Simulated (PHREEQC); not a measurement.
Solution (20 °C): 7.7 mmol/kgw BaCl2 and 0.093 mmol/kgw Na2SO4. Closed to the air; pH follows from the charge balance.

All values are PHREEQC results (ion-association model, wateq4f.dat), not measurements.

Problem. The ionic strength comes out as 0.0232 mol/kgw. What activity coefficients do Na+, Cl-, Ba+2, SO4-2 get?

Solution. Na+ 0.87, Cl- 0.86, Ba+2 0.57, SO4-2 0.57.

No solid was allowed to form. Examples of supersaturated solids here: Barite. Others may be too. Complexes and solids missing from the database can't appear.
